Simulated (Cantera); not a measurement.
A closed system holds: 1 mol CHF₃, at 9.00 Torr.

Points: T (K) = 2098, 2198, 2298, 2398, 2498, 2598, 2698, 2798, 2898.

Cantera's Mixture.equilibrate('TP', solver="vcs", rtol=1e-11, max_steps=5000) on the NASA tables stopped like this:

```
ERROR: FAILURE its = 5001!

*******************************************************************************
CanteraError thrown by MultiPhase::equilibrate:
VCS solver failed. Return code: -1
*******************************************************************************
```

Problem. What got this run through?

Solution. Several could match; the one computed here: The failure is numerical, not chemical. The same input converged with solver="gibbs", rtol=1e-10, max_steps=50000, and the result passed a check of the equilibrium conditions:
```
log10 of partial pressures in bar; condensed amounts in mol
       T/K        HF         F       CF2       CF4        CF        C3       CF3     C(gr)
      2098    -2.140    -3.199    -2.895    -2.556    -5.333    -9.559    -4.180    0.4312
      2198    -2.179    -2.884    -2.673    -2.732    -4.833    -8.635    -4.059    0.3839
      2298    -2.231    -2.637    -2.551    -3.054    -4.418    -7.793    -4.069    0.3506
      2398    -2.278    -2.461    -2.544    -3.556    -4.090    -7.023    -4.234    0.3784
      2498    -2.313    -2.344    -2.627    -4.195    -3.833    -6.317    -4.518    0.4652
      2598    -2.338    -2.266    -2.764    -4.905    -3.627    -5.667    -4.872     0.566
      2698    -2.359    -2.216    -2.935    -5.650    -3.458    -5.067    -5.265    0.6471
      2798    -2.376    -2.187    -3.130    -6.412    -3.320    -4.511    -5.683    0.6855
      2898    -2.392    -2.174    -3.341    -7.180    -3.206    -3.995    -6.117    0.6511
```

The gas is ideal and each condensed phase is pure. Gases not in the tables: C2F6 and larger saturated fluorocarbons.
